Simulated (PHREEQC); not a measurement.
Make-up at 20 °C: 0.017 mol/kgw CuSO4 and 7.6e-05 mol/kgw FeCl3. Closed to the air; pH follows from the charge balance.

The numbers come from PHREEQC with the ion-association model, phreeqc.dat.

**Question.** Give the saturation index SI = log(IAP/K) of Hematite (Fe2O3), Fe(OH)3(a) (Fe(OH)3), Goethite (FeOOH), before anything precipitates. Which could form?

**Answer.** Hematite +14.92; Fe(OH)3(a) +0.76; Goethite +6.47. Supersaturated: Hematite, Fe(OH)3(a), Goethite. (pH 4.18.)
